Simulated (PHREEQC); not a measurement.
# Metal-bearing waste water: an equilibrium model

Solution (25 °C): 0.2 mol CdCl2, 0.1 mol ZnCl2, 0.0016 mol H2SO4 and 0.00078 mol NaCl per kg of water. Closed to the air; pH follows from the charge balance.

Computed with PHREEQC (ion-association model, wateq4f.dat).

Q: Give the saturation index SI = log(IAP/K) of Halite (NaCl), Goslarite (ZnSO4:7H2O), CdOHCl (CdOHCl), before anything precipitates. Which could form?

A: Halite -5.53; Goslarite -3.57; CdOHCl -3.98. All of them are undersaturated. (pH 2.62.)

A positive SI says that a solid can form, not how fast.
